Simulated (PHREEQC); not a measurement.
Make-up at 25 °C: 1.5 mol MgCl2 per kg of water. Closed to the air; pH follows from the charge balance.

Equilibrium calculation in PHREEQC: Pitzer model, pitzer.dat.

Q: Give the saturation index SI = log(IAP/K) of Brucite (Mg(OH)2), Bischofite (MgCl2:6H2O), before anything precipitates. Which could form?

A: Brucite -5.78; Bischofite -4.11. All of them are undersaturated.

A positive SI says that a solid can form, not how fast.
